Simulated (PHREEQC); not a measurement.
Part of a PHREEQC output (ion-association model, phreeqc.dat) (species under 1e-09 mol/kgw left out):

```
Initial solution 1.

-----------------------------Solution composition------------------------------

	Elements           Molality       Moles

	Cl                1.140e+00   1.140e+00
	Fe(3)             2.860e-04   2.860e-04
	Li                1.100e+00   1.100e+00
	S(6)              4.290e-04   4.290e-04

----------------------------Description of solution----------------------------

                                       pH  =   1.544      Charge balance
                                       pe  =   4.000
    Specific Conductance (µS/cm,  82°C)  = 215120
                        Density (g/cm³)  =   0.99774
                               Volume (L)  =   1.05052
                        Activity of water  =   0.961
                 Ionic strength (mol/kgw)  =   1.141e+00
                       Mass of water (kg)  =   1.000e+00
                 Total alkalinity (eq/kg)  =  -4.057e-02
                       Temperature (°C)  =  82.00
                  Electrical balance (eq)  =   2.640e-13
 Percent error, 100*(Cat-|An|)/(Cat+|An|)  =   0.00
                               Iterations  =  13
                                  Total H  = 1.110525e+02
                                  Total O  = 5.550794e+01

----------------------------Distribution of species----------------------------

                                               Log       Log       Log    mole V
   Species          Molality    Activity  Molality  Activity     Gamma  cm³/mol

   H+              3.978e-02   2.855e-02    -1.400    -1.544    -0.144      0.00
   H2O             5.551e+01   9.612e-01     1.744    -0.017     0.000     18.56
Cl            1.140e+00
   Cl-             1.140e+00   6.474e-01     0.057    -0.189    -0.246     18.77
   FeCl+2          2.350e-04   3.147e-05    -3.629    -4.502    -0.873     (0)
   FeCl2+          3.300e-05   1.997e-05    -4.481    -4.700    -0.218     (0)
   FeCl3           9.940e-07   1.293e-06    -6.003    -5.889     0.114     (0)
Fe(3)         2.860e-04
   FeCl+2          2.350e-04   3.147e-05    -3.629    -4.502    -0.873     (0)
   FeCl2+          3.300e-05   1.997e-05    -4.481    -4.700    -0.218     (0)
   FeOH+2          9.587e-06   1.284e-06    -5.018    -5.891    -0.873     (0)
   Fe+3            6.990e-06   3.532e-07    -5.156    -6.452    -1.297     (0)
   FeCl3           9.940e-07   1.293e-06    -6.003    -5.889     0.114     (0)
   FeSO4+          2.772e-07   1.677e-07    -6.557    -6.775    -0.218     (0)
   Fe(OH)2+        1.418e-07   8.791e-08    -6.848    -7.056    -0.208     (0)
   FeHSO4+2        4.847e-08   1.930e-08    -7.315    -7.715    -0.400     (0)
Li            1.100e+00
   Li+             1.100e+00   7.047e-01     0.041    -0.152    -0.193     -1.14
   LiSO4-          7.636e-05   4.620e-05    -4.117    -4.335    -0.218     (0)
S(6)          4.290e-04
   HSO4-           2.278e-04   1.809e-04    -3.642    -3.742    -0.100     42.73
   SO4-2           1.245e-04   1.502e-05    -3.905    -4.823    -0.919     21.63
   LiSO4-          7.636e-05   4.620e-05    -4.117    -4.335    -0.218     (0)
   FeSO4+          2.772e-07   1.677e-07    -6.557    -6.775    -0.218     (0)
   FeHSO4+2        4.847e-08   1.930e-08    -7.315    -7.715    -0.400     (0)

------------------------------Saturation indices-------------------------------

  Phase               SI** log IAP   log K(355 K,   1 atm)

  Fe(OH)3(a)       -6.76     -1.87    4.89  Fe(OH)3
  Goethite          0.85     -1.85   -2.70  FeOOH
  H2(g)           -11.32    -14.45   -3.13  H2
  H2O(g)           -0.32     -0.02    0.30  H2O
  Hematite          3.95     -3.69   -7.64  Fe2O3
  O2(g)           -44.97    -48.08   -3.11  O2

**For a gas, SI = log10(fugacity). Fugacity = pressure * phi / 1 atm.
  For ideal gases, phi = 1.
```

Problem. What share of the Fe does its main species hold, and what mean charge does dissolved Fe carry?

Solution. FeCl+2 holds 82 % of the Fe; over all its species the charge per Fe is 1.90.

No solid was allowed to form. Examples of supersaturated solids here: Hematite (slow to form), Goethite (slow to form). Others may be too. Caution: at this ionic strength the ion-association model is outside its range; a Pitzer model would be the better tool where its parameters exist. Complexes and solids missing from the database can't appear. Away from 25 °C the constants follow the database's enthalpies or fits; those with neither stay at their 25 °C values. Rows of some solids may be left out of the saturation table. The pe isn't typed and stays at its default of 4, so the indices of metals, sulfur and redox gases mean little. Solids whose constants lack an enthalpy keep their 25 °C log K in the table.
